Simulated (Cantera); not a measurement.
A Cantera script and its output.

```python
import numpy as np
import cantera as ct

gas = ct.Solution("gri30.yaml")
gas.TPX = 575, 1000000, {'C2H4': 1, 'O2': 4.41, 'N2': 16.3}
flame = ct.FreeFlame(gas, width=0.008)
flame.set_refine_criteria(ratio=3, slope=0.08, curve=0.16)
flame.transport_model = "mixture-averaged"
flame.solve(loglevel=0, auto=True)
flame.transport_model = "multicomponent"
flame.soret_enabled = True
flame.solve(loglevel=0, refine_grid=True)
z, T = flame.grid, flame.T
thick = (T[-1] - T[0]) / np.gradient(T, z).max()
show = ['C2H4', 'O2', 'NO', 'CO2', 'NO2', 'CO']
print(f"laminar burning velocity  {flame.velocity[0] * 100:.3f} cm/s")
print(f"burnt temperature         {T[-1]:.1f} K")
print(f"thermal thickness         {thick * 1e3:.4f} mm")
print(f"grid points               {len(z)}")
z0 = z[flame.heat_release_rate.argmax()]
print(f"{'z/mm':>9s}{'T/K':>9s}{'u/(m/s)':>9s}" + "".join(f"{s:>11s}" for s in show))
rows = []
for k in (-3, -2, -1.5, -1, -0.5, -0.25, 0, 0.25, 0.5, 1, 2, 4, 8):
    zz = z0 + k * thick
    rows.append([k * thick, np.interp(zz, z, T), np.interp(zz, z, flame.velocity),
                 *(np.interp(zz, z, flame.X[gas.species_index(s)]) for s in show)])
    print(f"{rows[-1][0] * 1e3:9.3f}{rows[-1][1]:9.1f}{rows[-1][2]:9.3f}" + "".join(f"{x:11.3e}" for x in rows[-1][3:]))
```

Output:

```
laminar burning velocity  76.828 cm/s
burnt temperature         2200.1 K
thermal thickness         0.0461 mm
grid points               127
     z/mm      T/K  u/(m/s)       C2H4         O2         NO        CO2        NO2         CO
   -0.138    575.4    0.769  4.605e-02  2.031e-01  4.228e-11  1.231e-06  2.242e-10  1.128e-05
   -0.092    577.3    0.772  4.603e-02  2.029e-01  2.698e-10  9.628e-06  1.596e-09  6.993e-05
   -0.069    584.3    0.782  4.593e-02  2.024e-01  1.243e-09  5.308e-05  7.914e-09  3.018e-04
   -0.046    629.5    0.844  4.508e-02  1.991e-01  1.046e-08  4.862e-04  5.971e-08  1.922e-03
   -0.023    906.8    1.226  3.633e-02  1.761e-01  2.237e-07  5.034e-03  3.388e-07  1.330e-02
   -0.012   1256.3    1.712  2.118e-02  1.441e-01  1.031e-06  1.358e-02  2.622e-07  2.920e-02
    0.000   1627.1    2.233  4.981e-03  1.083e-01  2.580e-06  2.809e-02  6.531e-08  4.397e-02
    0.012   1830.1    2.508  3.223e-04  8.769e-02  4.915e-06  4.428e-02  3.096e-08  4.147e-02
    0.023   1927.3    2.628  1.012e-05  7.878e-02  7.607e-06  5.752e-02  3.939e-08  3.126e-02
    0.046   2036.6    2.755  1.017e-08  7.127e-02  1.238e-05  7.324e-02  5.927e-08  1.724e-02
    0.092   2129.2    2.862  1.494e-13  6.660e-02  1.889e-05  8.435e-02  8.491e-08  7.171e-03
    0.184   2179.2    2.920 -2.416e-15  6.475e-02  2.543e-05  8.938e-02  8.807e-08  2.570e-03
    0.369   2197.1    2.940  3.545e-16  6.421e-02  3.185e-05  9.110e-02  7.783e-08  9.906e-04
```

Detailed kinetics in Cantera: GRI-Mech 3.0 (53 species, 325 reactions). GRI-Mech 3.0 was tuned for natural gas; its chemistry of ethylene as a main component is partial and can be far from experiment. Burning velocities carry a grid error of a few per cent, more on coarse grids.
